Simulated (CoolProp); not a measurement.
The fluid at 293.15 K and 0.0653 MPa is throttled through a valve to 0.0411 MPa with no heat exchange. The same conditions are run with several fluids, on thermodynamics alone (safety and materials aside).

Computed with CoolProp (reference Helmholtz-energy equation of state of each fluid (R11: Jacobsen 1992; R124: de Vries 1995; R1224YDZ: Akasaka 2023; 1-butene: Lemmon 2005; R245fa: Akasaka 2015)).

Task: Rank R11, R124, R1224YDZ, 1-butene, R245fa by temperature change (K), highest first.

Result: R124 (-0.6), 1-butene (-0.7), R245fa (-0.8), R1224YDZ (-1.0), R11 (-1.1)

```csv
fluid,final density (kg/m³)
R11,2.36
R124,2.33
R1224YDZ,2.56
1-butene,0.960
R245fa,2.30
```
